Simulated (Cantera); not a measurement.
A closed system holds: 1 mol CH3OH, 0.62 mol NH3, a varied amount of H2, equilibrated at 1898 K and 0.188 Torr.

Method: chemical equilibrium by Gibbs-energy minimisation in Cantera with the NASA 1993 tables (ideal gas, pure condensed phases). Candidate condensed phases: C, C6H6, C7H8, C8H18, H2O; 136 gas species. Rates play no part.

Question: At 10 mol H2, list the 4 most abundant gas species with their mole fractions, and the condensed phases.

Answer: H2 0.864, CO 0.0686, H 0.0460, N2 0.0213. Condensed: gas only.
